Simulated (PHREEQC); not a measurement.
Predominance of Ca at 25 °C: total Ca 4e-05 mol/kgw, in an inert sodium salt; pH is set by adding NaOH or an inert acid, and the ionic strength runs from 0.0013 to 0.62 mol/kgw over the map. No CO2 enters from the air. The second axis is log10 of total P in mol/kgw; Ca is present as Ca, under 0.21 atm of O2. Solids allowed: Portlandite, Hydroxyapatite. Others were left out.  Each point names the form that holds most of the Ca.

The numbers come from PHREEQC with the ion-association model, wateq4f.dat.

At log total P = -1.87, how does the predominant form change with pH (grid from 1 to 13, step 1)?

Ca+2 at pH 1 to 7; Hydroxyapatite (solid) at pH 8 to 13.

At log total P = -4.53, how does the predominant form change with pH (grid from 1 to 13, step 1)?

Ca+2 at pH 1 to 8; Hydroxyapatite (solid) at pH 9 to 13.

Phases and species missing from the database can't appear, and slow reactions may keep a real system off this map. H3PO4, which wateq4f.dat lacks, is added to it with the constant of phreeqc.dat.
